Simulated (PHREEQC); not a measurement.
0.45 g of hydrous ferric oxide (600 m²/g; 0.2 weak and 0.005 strong sites per Fe, Dzombak-Morel constants, diffuse double layer) in 1 kg of water with 0.1 mol/kgw of an inert sodium salt and 7.8e-06 mol/kgw PbCl2 and 0.00054 mol/kgw NaF, at 25 °C; the pH is set by adding NaOH or the inert anion's acid. Oxygen is held at 0.21 atm. CO2 from the air is kept out. Precipitation was switched off in this run.

Base run: PHREEQC, ion-association model, wateq4f.dat. Each further column changes one thing. The table gives F sorbed (%).

| pH | base | no electrostatic term (-no_edl) | background salt from 0.1 to 0.01 mol/kgw | oxide from 0.45 to 2.2 g/kgw | 0.00014 mol/kgw CuSO4 added |
|---|---|---|---|---|---|
| 4 | 62.8 | 1.7 | 84.4 | 95.1 | ___ |
| 4.67 | 57.9 | 1.8 | 76.2 | 93.5 | 45.8 |
| 5.33 | 47.3 | 1.9 | 62.3 | 88.7 | 37.7 |
| 6 | 33.1 | 1.9 | ___ | 77.5 | 28.6 |
| 6.67 | 19.0 | 2.1 | 25.6 | ___ | 19.3 |
| 7.33 | 8.5 | 2.3 | 11.3 | 31.8 | 10.3 |
| 8.67 | 0.8 | 1.9 | 0.9 | 4.0 | 1.2 |
| 9.33 | 0.3 | 0.8 | 0.2 | 1.2 | 0.3 |
| 10 | 0.1 | 0.2 | 0.1 | 0.4 | 0.1 |
| 10.67 | 0.0 | 0.1 | 0.0 | 0.1 | 0.0 |
| 11.33 | 0.0 | 0.0 | 0.0 | 0.0 | 0.0 |
| 12 | 0.0 | 0.0 | 0.0 | 0.0 | 0.0 |

Q: Fill in the missing entries.

A: 
- 4, 0.00014 mol/kgw CuSO4 added: 49.2
- 6, background salt from 0.1 to 0.01 mol/kgw: 44.2
- 6.67, oxide from 0.45 to 2.2 g/kgw: 57.0

 In at least one series the solution becomes supersaturated in solids that the run did not let form, among them Tenorite. The database's constant for dissolved Cu(OH)2 is higher than later reviews accept.
